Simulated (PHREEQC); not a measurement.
Part of a PHREEQC output (ion-association model, phreeqc.dat) (species under 1e-09 mol/kgw left out):

```
Initial solution 1.

-----------------------------Solution composition------------------------------

	Elements           Molality       Moles

	C(4)              7.562e-06   7.562e-06  Equilibrium with CO2(g)
	Cl                1.300e-03   1.300e-03
	Cu(2)             2.800e-01   2.800e-01
	N(5)              5.600e-01   5.600e-01
	Na                5.000e-02   5.000e-02
	S(6)              2.500e-02   2.500e-02

----------------------------Description of solution----------------------------

                                       pH  =   3.062      Charge balance
                                       pe  =   4.000
    Specific Conductance (µS/cm,  25°C)  = 41531
                        Density (g/cm³)  =   1.05503
                               Volume (L)  =   1.00102
                        Activity of water  =   0.985
                 Ionic strength (mol/kgw)  =   8.597e-01
                       Mass of water (kg)  =   1.000e+00
                 Total alkalinity (eq/kg)  =  -1.300e-03
                       Total CO2 (mol/kg)  =   7.562e-06
                       Temperature (°C)  =  25.00
                           Pressure (atm)  = 300.00
                  Electrical balance (eq)  =   1.042e-10
 Percent error, 100*(Cat-|An|)/(Cat+|An|)  =   0.00
                               Iterations  =  11
                                  Total H  = 1.110137e+02
                                  Total O  = 5.728623e+01

----------------------------Distribution of species----------------------------

                                               Log       Log       Log    mole V
   Species          Molality    Activity  Molality  Activity     Gamma  cm³/mol

   H+              1.156e-03   8.679e-04    -2.937    -3.062    -0.125      0.00
   H2O             5.551e+01   9.846e-01     1.744    -0.007     0.000     17.83
C(4)          7.562e-06
   CO2             7.309e-06   8.909e-06    -5.136    -5.050     0.086     34.29
   CuHCO3+         2.436e-07   1.881e-07    -6.613    -6.726    -0.112     (0)
   HCO3-           9.091e-09   6.057e-09    -8.041    -8.218    -0.176     27.72
Cl            1.300e-03
   Cl-             1.133e-03   7.038e-04    -2.946    -3.153    -0.207     19.00
   CuCl+           1.668e-04   1.028e-04    -3.778    -3.988    -0.210      2.14
   CuCl2           2.825e-08   3.443e-08    -7.549    -7.463     0.086     31.02
Cu(2)         2.800e-01
   Cu+2            2.661e-01   5.825e-02    -0.575    -1.235    -0.660    -22.67
   CuSO4           1.377e-02   1.679e-02    -1.861    -1.775     0.086     13.09
   CuCl+           1.668e-04   1.028e-04    -3.778    -3.988    -0.210      2.14
   CuOH+           1.011e-06   6.229e-07    -5.995    -6.206    -0.210     (0)
   Cu2(OH)2+2      4.773e-07   1.698e-07    -6.321    -6.770    -0.449     (0)
   CuHCO3+         2.436e-07   1.881e-07    -6.613    -6.726    -0.112     (0)
   CuCl2           2.825e-08   3.443e-08    -7.549    -7.463     0.086     31.02
   Cu(OH)2         1.506e-09   1.836e-09    -8.822    -8.736     0.086     (0)
N(5)          5.600e-01
   NO3-            5.600e-01   3.196e-01    -0.252    -0.495    -0.244     30.00
Na            5.000e-02
   Na+             4.954e-02   3.610e-02    -1.305    -1.443    -0.137      0.48
   NaSO4-          4.650e-04   3.098e-04    -3.333    -3.509    -0.176     20.42
S(6)          2.500e-02
   CuSO4           1.377e-02   1.679e-02    -1.861    -1.775     0.086     13.09
   SO4-2           1.062e-02   1.788e-03    -1.974    -2.748    -0.774     16.43
   NaSO4-          4.650e-04   3.098e-04    -3.333    -3.509    -0.176     20.42
   HSO4-           1.458e-04   1.126e-04    -3.836    -3.949    -0.112     40.39

------------------------------Saturation indices-------------------------------

  Phase               SI** log IAP   log K(298 K, 300 atm)

  CO2(g)           -3.40     -5.05   -1.65  CO2	 Pressure   0.0 atm, phi 1.000
  H2(g)           -14.17    -17.42   -3.25  H2
  H2O(g)           -1.41     -0.01    1.41  H2O
  Halite           -6.21     -4.60    1.61  NaCl
  O2(g)           -54.77    -57.82   -3.05  O2

**For a gas, SI = log10(fugacity). Fugacity = pressure * phi / 1 atm.
  For ideal gases, phi = 1.
```

Q: What share of the C does its main species hold, and what mean charge does dissolved C carry?

A: CO2 holds 97 % of the C; over all its species the charge per C is 0.03.

No solid was allowed to form. The ionic strength is past about 0.7 mol/kgw, beyond the range of this activity model, so the values are rough. Complexes and solids missing from the database can't appear. Under pressure, the constants of complexes without a molar volume in the database are unreliable. Rows of some solids may be left out of the saturation table. The pe isn't typed and stays at its default of 4, so the indices of metals, sulfur and redox gases mean little. Solids without a molar volume get a wrong pressure term in the table.
